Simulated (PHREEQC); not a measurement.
PHREEQC input (ion-association model, wateq4f.dat):

```
SOLUTION 1
  temp 75
  units mol/kgw
  pH 7 charge
  B 0.18
  F 0.72
  Cu(2) 0.09
  N(5) 0.0053
  S(6) 0.0019
  Na 0.0038
END
```

Output (species under 1e-12 mol/kgw left out):

```
Initial solution 1.

-----------------------------Solution composition------------------------------

	Elements           Molality       Moles

	B                 1.800e-01   1.800e-01
	Cu(2)             9.000e-02   9.000e-02
	F                 7.200e-01   7.200e-01
	N(5)              5.300e-03   5.300e-03
	Na                3.800e-03   3.800e-03
	S(6)              1.900e-03   1.900e-03

----------------------------Description of solution----------------------------

                                       pH  =   2.384      Charge balance
                                       pe  =   4.000
                        Activity of water  =   0.995
                 Ionic strength (mol/kgw)  =   2.746e-01
                       Mass of water (kg)  =   1.000e+00
                 Total alkalinity (eq/kg)  =  -5.453e-01
                       Temperature (°C)  =  75.00
                  Electrical balance (eq)  =   1.586e-12
 Percent error, 100*(Cat-|An|)/(Cat+|An|)  =   0.00
                               Iterations  =  10
                                  Total H  = 1.110623e+02
                                  Total O  = 5.555198e+01

----------------------------Distribution of species----------------------------

                                               Log       Log       Log    mole V
   Species          Molality    Activity  Molality  Activity     Gamma  cm³/mol

   H+              5.377e-03   4.134e-03    -2.269    -2.384    -0.114      0.00
   OH-             7.153e-11   4.696e-11   -10.146   -10.328    -0.183     (0)
   H2O             5.551e+01   9.947e-01     1.744    -0.002     0.000     18.48
B             1.800e-01
   BF4-            1.666e-01   1.039e-01    -0.778    -0.983    -0.205     (0)
   BF3OH-          7.576e-03   4.724e-03    -2.121    -2.326    -0.205     (0)
   H3BO3           3.127e-03   3.331e-03    -2.505    -2.477     0.027     (0)
   BF2(OH)2-       2.648e-03   1.651e-03    -2.577    -2.782    -0.205     (0)
   BF(OH)3-        4.577e-06   2.854e-06    -5.339    -5.545    -0.205     (0)
   H2BO3-          1.625e-09   1.013e-09    -8.789    -8.994    -0.205     (0)
Cu(2)         9.000e-02
   Cu+2            8.786e-02   2.341e-02    -1.056    -1.631    -0.574     (0)
   CuF+            1.218e-03   8.672e-04    -2.914    -3.062    -0.148     (0)
   CuSO4           9.167e-04   9.765e-04    -3.038    -3.010     0.027     (0)
   Cu2(OH)2+2      3.798e-07   9.752e-08    -6.420    -7.011    -0.590     (0)
   CuOH+           8.398e-08   5.634e-08    -7.076    -7.249    -0.173     (0)
   Cu(OH)2         2.659e-11   2.833e-11   -10.575   -10.548     0.027     (0)
F             7.200e-01
   BF4-            1.666e-01   1.039e-01    -0.778    -0.983    -0.205     (0)
   HF              2.131e-02   2.270e-02    -1.671    -1.644     0.027     (0)
   BF3OH-          7.576e-03   4.724e-03    -2.121    -2.326    -0.205     (0)
   BF2(OH)2-       2.648e-03   1.651e-03    -2.577    -2.782    -0.205     (0)
   F-              2.094e-03   1.374e-03    -2.679    -2.862    -0.183     (0)
   CuF+            1.218e-03   8.672e-04    -2.914    -3.062    -0.148     (0)
   HF2-            2.062e-04   1.354e-04    -3.686    -3.868    -0.183     (0)
   H2F2            1.776e-04   1.892e-04    -3.751    -3.723     0.027     (0)
   BF(OH)3-        4.577e-06   2.854e-06    -5.339    -5.545    -0.205     (0)
   NaF             1.982e-06   2.111e-06    -5.703    -5.675     0.027     (0)
N(5)          5.300e-03
   NO3-            5.300e-03   3.396e-03    -2.276    -2.469    -0.193     (0)
Na            3.800e-03
   Na+             3.794e-03   2.669e-03    -2.421    -2.574    -0.153     (0)
   NaSO4-          3.780e-06   2.667e-06    -5.423    -5.574    -0.151     (0)
   NaF             1.982e-06   2.111e-06    -5.703    -5.675     0.027     (0)
S(6)          1.900e-03
   CuSO4           9.167e-04   9.765e-04    -3.038    -3.010     0.027     (0)
   SO4-2           6.622e-04   1.520e-04    -3.179    -3.818    -0.639     (0)
   HSO4-           3.174e-04   2.172e-04    -3.498    -3.663    -0.165     (0)
   NaSO4-          3.780e-06   2.667e-06    -5.423    -5.574    -0.151     (0)

------------------------------Saturation indices-------------------------------

  Phase               SI** log IAP   log K(348 K,   1 atm)

  Antlerite        -7.47      0.82    8.29  Cu3(OH)4SO4
  Brochantite     -11.39      3.95   15.34  Cu4(OH)6SO4
  Chalcanthite     -2.97     -5.46   -2.49  CuSO4:5H2O
  Cu(OH)2          -3.90      3.13    7.03  Cu(OH)2
  Cu2(OH)3NO3      -6.00      1.41    7.41  Cu2(OH)3NO3
  CuF2             -5.33     -7.35   -2.02  CuF2
  CuF2:2H2O        -2.42     -7.36   -4.93  CuF2:2H2O
  CuOCuSO4        -10.10     -2.31    7.79  CuO:CuSO4
  CuSO4            -6.55     -5.45    1.10  CuSO4
  H2(g)           -12.77    -16.10   -3.34  H2
  H2O(g)           -0.40     -0.00    0.40  H2O
  Langite          -8.67      3.95   12.62  Cu4(OH)6SO4:H2O
  Mirabilite       -9.87     -8.99    0.88  Na2SO4:10H2O
  O2(g)           -43.26    -46.36   -3.10  O2
  Tenorite         -2.88      3.13    6.02  CuO
  Thenardite       -8.73     -8.97   -0.24  Na2SO4

**For a gas, SI = log10(fugacity). Fugacity = pressure * phi / 1 atm.
  For ideal gases, phi = 1.
```

Precipitation was switched off in this run. Constants without temperature data keep their 25 °C values here. Real BF4- forms and hydrolyses slowly; the run takes it at equilibrium. Rows of some solids may be left out of the saturation table. The pe isn't typed and stays at its default of 4, so the indices of metals, sulfur and redox gases mean little. Solids whose constants lack an enthalpy keep their 25 °C log K in the table.
